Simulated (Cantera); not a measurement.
Source: NASA polynomial tables (part measured, part estimated), evaluated in Cantera. Values are per mole of reaction as written; species without (g) are pure solids or liquids, kept so even where they would boil at 1 bar.

Cr₂O₃ + 2 NH₃(g) ⇌ 6 H(g) + O₃(g) + 2 CrN

```json
[
 {"T (K)": "300", "ΔH° (kJ)": "…", "ΔS° (J/K)": "…", "ΔG° (kJ)": "…", "log10 K": "…"},
 {"T (K)": "825", "ΔH° (kJ)": "…", "ΔS° (J/K)": "…", "ΔG° (kJ)": "…", "log10 K": "…"},
 {"T (K)": "925", "ΔH° (kJ)": "2482.6", "ΔS° (J/K)": "612.4", "ΔG° (kJ)": "1916.1", "log10 K": "-108.20"},
 {"T (K)": "1025", "ΔH° (kJ)": "2487.4", "ΔS° (J/K)": "617.4", "ΔG° (kJ)": "1854.6", "log10 K": "-94.51"},
 {"T (K)": "1125", "ΔH° (kJ)": "…", "ΔS° (J/K)": "…", "ΔG° (kJ)": "…", "log10 K": "…"},
 {"T (K)": "1225", "ΔH° (kJ)": "2495.8", "ΔS° (J/K)": "624.8", "ΔG° (kJ)": "1730.4", "log10 K": "-73.78"},
 {"T (K)": "1325", "ΔH° (kJ)": "2499.4", "ΔS° (J/K)": "627.7", "ΔG° (kJ)": "1667.8", "log10 K": "-65.75"}
]
```

Problem. Complete the blanks.

Solution. 
- 300, ΔH° (kJ): 2442.3
- 300, ΔS° (J/K): 536.9
- 300, ΔG° (kJ): 2281.2
- 300, log10 K: -397.19
- 825, ΔH° (kJ): 2477.4
- 825, ΔS° (J/K): 606.4
- 825, ΔG° (kJ): 1977.1
- 825, log10 K: -125.18
- 1125, ΔH° (kJ): 2491.8
- 1125, ΔS° (J/K): 621.4
- 1125, ΔG° (kJ): 1792.7
- 1125, log10 K: -83.23
